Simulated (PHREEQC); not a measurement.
Part of a PHREEQC output (ion-association model, phreeqc.dat) (species under 1e-09 mol/kgw left out):

```
Initial solution 1.

-----------------------------Solution composition------------------------------

	Elements           Molality       Moles

	Ca                1.647e-03   1.647e-03
	Cl                2.882e-03   2.882e-03
	K                 3.920e-05   3.920e-05
	Mg                2.341e-03   2.341e-03
	Na                5.099e-03   5.099e-03
	S(6)              1.596e-02   1.596e-02
	Zn                2.084e-05   2.084e-05

----------------------------Description of solution----------------------------

                                       pH  =   1.960
                                       pe  =  10.800
    Specific Conductance (µS/cm,  25°C)  = 5934
                        Density (g/cm³)  =   0.99857
                               Volume (L)  =   1.00333
                        Activity of water  =   0.999
                 Ionic strength (mol/kgw)  =   3.623e-02
                       Mass of water (kg)  =   1.000e+00
                 Total alkalinity (eq/kg)  =  -1.836e-02
                       Temperature (°C)  =  25.00
                  Electrical balance (eq)  =  -3.284e-03
 Percent error, 100*(Cat-|An|)/(Cat+|An|)  =  -6.64
                               Iterations  =   5
                                  Total H  = 1.110308e+02
                                  Total O  = 5.557004e+01

----------------------------Distribution of species----------------------------

                                               Log       Log       Log    mole V
   Species          Molality    Activity  Molality  Activity     Gamma  cm³/mol

   H+              1.265e-02   1.096e-02    -1.898    -1.960    -0.062      0.00
   H2O             5.551e+01   9.993e-01     1.744    -0.000     0.000     18.07
Ca            1.647e-03
   Ca+2            1.145e-03   5.875e-04    -2.941    -3.231    -0.290    -17.70
   CaSO4           4.622e-04   4.661e-04    -3.335    -3.332     0.004      7.50
   CaHSO4+         4.002e-05   3.359e-05    -4.398    -4.474    -0.076     (0)
Cl            2.882e-03
   Cl-             2.882e-03   2.406e-03    -2.540    -2.619    -0.079     18.22
   ZnCl+           5.210e-08   4.357e-08    -7.283    -7.361    -0.078    -13.91
K             3.920e-05
   K+              3.803e-05   3.170e-05    -4.420    -4.499    -0.079      9.14
   KSO4-           1.174e-06   9.935e-07    -5.930    -6.003    -0.073     34.25
Mg            2.341e-03
   Mg+2            1.518e-03   7.934e-04    -2.819    -3.100    -0.282    -21.39
   MgSO4           8.229e-04   8.298e-04    -3.085    -3.081     0.004      5.84
Na            5.099e-03
   Na+             4.988e-03   4.203e-03    -2.302    -2.376    -0.074     -1.26
   NaSO4-          1.111e-04   9.397e-05    -3.954    -4.027    -0.073     15.14
S(6)          1.596e-02
   SO4-2           8.846e-03   4.461e-03    -2.053    -2.351    -0.297     15.11
   HSO4-           5.666e-03   4.756e-03    -2.247    -2.323    -0.076     40.42
   MgSO4           8.229e-04   8.298e-04    -3.085    -3.081     0.004      5.84
   CaSO4           4.622e-04   4.661e-04    -3.335    -3.332     0.004      7.50
   NaSO4-          1.111e-04   9.397e-05    -3.954    -4.027    -0.073     15.14
   CaHSO4+         4.002e-05   3.359e-05    -4.398    -4.474    -0.076     (0)
   ZnSO4           6.979e-06   7.038e-06    -5.156    -5.153     0.004     21.71
   KSO4-           1.174e-06   9.935e-07    -5.930    -6.003    -0.073     34.25
   Zn(SO4)2-2      5.140e-07   2.552e-07    -6.289    -6.593    -0.304    -12.27
Zn            2.084e-05
   Zn+2            1.330e-05   6.729e-06    -4.876    -5.172    -0.296    -24.92
   ZnSO4           6.979e-06   7.038e-06    -5.156    -5.153     0.004     21.71
   Zn(SO4)2-2      5.140e-07   2.552e-07    -6.289    -6.593    -0.304    -12.27
   ZnCl+           5.210e-08   4.357e-08    -7.283    -7.361    -0.078    -13.91

------------------------------Saturation indices-------------------------------

  Phase               SI** log IAP   log K(298 K,   1 atm)

  Gypsum           -1.00     -5.58   -4.58  CaSO4:2H2O
  H2(g)           -25.57    -28.67   -3.10  H2
  H2O(g)           -1.50     -0.00    1.50  H2O
  Halite           -6.57     -5.00    1.57  NaCl
  O2(g)           -32.15    -35.04   -2.89  O2
  Sylvite          -8.02     -7.12    0.90  KCl
  Zn(OH)2(e)      -12.75     -1.25   11.50  Zn(OH)2

**For a gas, SI = log10(fugacity). Fugacity = pressure * phi / 1 atm.
  For ideal gases, phi = 1.
```

Q: What share of the Ca does its main species hold, and what mean charge does dissolved Ca carry?

A: Ca+2 holds 70 % of the Ca; over all its species the charge per Ca is 1.41.

This is a speciation only: nothing precipitates in the calculation. Species that the database lacks are ignored. Rows of some solids may be left out of the saturation table.
